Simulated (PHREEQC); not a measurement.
Dissolve 0.014 mol HF, 0.0028 mol NH4HF2 and 0.0001 mol (NH4)2SiF6 per kg of water at 25 °C. Closed to the air; pH follows from the charge balance.

The numbers come from PHREEQC with the ion-association model, wateq4f.dat.

**Question.** Give the saturation index SI = log(IAP/K) of Quartz (SiO2), Chalcedony (SiO2), before anything precipitates. Which could form?

**Answer.** Quartz -5.43; Chalcedony -5.86. All of them are undersaturated. (pH 2.69.)

SiF6-2 is the database's only silicon fluoride.
